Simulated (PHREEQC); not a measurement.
Part of a PHREEQC output (ion-association model, phreeqc.dat) (species under 1e-09 mol/kgw left out):

```
Initial solution 1.

-----------------------------Solution composition------------------------------

	Elements           Molality       Moles

	F                 1.208e-01   1.208e-01
	K                 1.700e-04   1.700e-04
	N(-3)             2.000e-04   2.000e-04
	Si                1.000e-04   1.000e-04

----------------------------Description of solution----------------------------

                                       pH  =   1.985      Charge balance
                                       pe  =   4.000
    Specific Conductance (µS/cm,  20°C)  = 3680
                        Density (g/cm³)  =   0.99927
                               Volume (L)  =   1.00316
                        Activity of water  =   0.998
                 Ionic strength (mol/kgw)  =   1.186e-02
                       Mass of water (kg)  =   1.000e+00
                 Total alkalinity (eq/kg)  =  -1.204e-01
                       Temperature (°C)  =  20.00
                  Electrical balance (eq)  =  -7.750e-13
 Percent error, 100*(Cat-|An|)/(Cat+|An|)  =  -0.00
                               Iterations  =  17
                                  Total H  = 1.111332e+02
                                  Total O  = 5.550622e+01

----------------------------Distribution of species----------------------------

                                               Log       Log       Log    mole V
   Species          Molality    Activity  Molality  Activity     Gamma  cm³/mol

   H+              1.139e-02   1.035e-02    -1.943    -1.985    -0.042      0.00
   H2O             5.551e+01   9.978e-01     1.744    -0.001     0.000     18.05
F             1.208e-01
   HF              1.054e-01   1.057e-01    -0.977    -0.976     0.001     12.26
   F-              8.331e-03   7.442e-03    -2.079    -2.128    -0.049     -1.32
   HF2-            3.231e-03   2.894e-03    -2.491    -2.539    -0.048     21.88
   SiF6-2          1.000e-04   6.502e-05    -4.000    -4.187    -0.187     42.51
K             1.700e-04
   K+              1.700e-04   1.519e-04    -3.770    -3.818    -0.049      8.90
N(-3)         2.000e-04
   NH4+            2.000e-04   1.780e-04    -3.699    -3.750    -0.051     17.86
Si            1.000e-04
   SiF6-2          1.000e-04   6.502e-05    -4.000    -4.187    -0.187     42.51

------------------------------Saturation indices-------------------------------

  Phase               SI** log IAP   log K(293 K,   1 atm)

  Chalcedony      -10.25    -13.86   -3.61  SiO2
  H2(g)           -12.01    -15.10   -3.09  H2
  H2O(g)           -1.63     -0.00    1.63  H2O
  NH3(g)          -13.07    -11.16    1.90  NH3
  O2(g)           -60.97    -63.83   -2.85  O2
  Quartz           -9.81    -13.86   -4.06  SiO2
  SiO2(a)         -11.11    -13.86   -2.75  SiO2

**For a gas, SI = log10(fugacity). Fugacity = pressure * phi / 1 atm.
  For ideal gases, phi = 1.
```

**Question.** What share of the F does its main species hold, and what mean charge does dissolved F carry?

**Answer.** HF holds 87 % of the F; over all its species the charge per F is -0.10.

No solid was allowed to form. Complexes and solids missing from the database can't appear. SiF6-2 is the database's only silicon fluoride. Rows of some solids may be left out of the saturation table. The pe isn't typed and stays at its default of 4, so the indices of metals, sulfur and redox gases mean little. The printed conductance leaves out ions that have no diffusion coefficient in the database.
